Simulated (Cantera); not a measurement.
Input: 1 mol SiC, a varied amount of N₂O, 33 mol H₂, held at 0.0133 bar.

Cantera equilibrium calculation (NASA polynomials, part measured and part estimated; ideal gas, pure solids and liquids). Candidate condensed phases: C, C₆H₆, C₇H₈, C₈H₁₈, H₂O, Si, SiC, SiO₂, Si₂N₂O, Si₃N₄; 151 gas species. Mutual solubility and eutectic melting of coexisting phases are not modelled. The tables hold silica as quartz up to 1696 K and as liquid above; real silica turns to tridymite and cristobalite and melts near 1996 K. Equilibrium is a limit: real reactors are often held back by kinetics, nucleation or transport.

### Question
What condenses at these points (T in K, n(N₂O) in mol): (1475, 0.24); (1225, 0.24); (1275, 1.9); (1225, 1.3); (1375, 0.11); (1575, 0.11); (1375, 1.9); (1175, 0.24)?

### Answer
```csv
T (K),n(N₂O) in mol,condensed phases,Si condensed (%)
1475,0.24,SiC + Si₂N₂O,98.8
1225,0.24,C + SiC + Si₂N₂O,100.0
1275,1.9,SiO₂ + Si₂N₂O,100.0
1225,1.3,C + Si₂N₂O,100.0
1375,0.11,SiC + Si₂N₂O,99.9
1575,0.11,SiC,94.5
1375,1.9,SiO₂ + Si₂N₂O,99.8
1175,0.24,C + SiC + Si₂N₂O,100.0
```
